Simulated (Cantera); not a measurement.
A perfectly stirred reactor is fed with 5.24 % C₂H₆, 19.9 % O₂, 74.9 % N₂, at 13.0 bar; it is adiabatic with a 400 K inlet, and is followed from long to short residence time, starting on the burning branch (τ in s: 0.33, 0.14, 0.062, 0.027, 0.011, 0.0049, 0.0021, 0.00091, 0.00039, 0.00017, 7.3e-05).

Computed with Cantera and GRI-Mech 3.0 (53 species, 325 reactions). The pressure lies above the range GRI-Mech 3.0 was tuned for (to about 10 atm).

One state of this run: T (K) = 2285; x C₂H₆ = 6.54e-7; x O₂ = 0.0164; x HCO = 3.38e-8; x H₂O = 0.150; x NO₂ = 9.33e-7. x: mole fraction; the columns are a selection and need not sum to one.

Question: Which value of τ (s) does it belong to?
(A) 0.33
(B) 0.0049
(C) 0.14
(D) 0.011

Answer: B, 0.0049
